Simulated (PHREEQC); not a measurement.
Predominance of Cd at 25 °C: total Cd 1e-06 mol/kgw, S(6) 0.0061, in an inert sodium salt; pH is set by adding NaOH or an inert acid, and the ionic strength runs from 0.034 to 0.43 mol/kgw over the map. No CO2 enters from the air. The second axis is log10 of total C(4) in mol/kgw; Cd is present as Cd, under 0.21 atm of O2. Only these solids could form: Cd(OH)2, Otavite.  Each point names the form that holds most of the Cd.

All values are PHREEQC results (ion-association model, wateq4f.dat), not measurements.

```
log total C(4) | pH from 2 to 12 in steps of 0.83
    -1 | A A A A A A B B B B B B C
  -1.5 | A A A A A A B B B B B B C
    -2 | A A A A A A A B B B B B C
  -2.5 | A A A A A A A B B B B B C
    -3 | A A A A A A A A B B B C C
  -3.5 | A A A A A A A A B B B C C
    -4 | A A A A A A A A A B B C C
  -4.5 | A A A A A A A A A A B C C
    -5 | A A A A A A A A A A C C C
  -5.5 | A A A A A A A A A A C C C
    -6 | A A A A A A A A A A C C C
  -6.5 | A A A A A A A A A A C C C
    -7 | A A A A A A A A A A C C C
```

Key: A = Cd+2, B = Otavite (solid), C = Cd(OH)2 (solid).

Phases and species missing from the database can't appear, and slow reactions may keep a real system off this map.
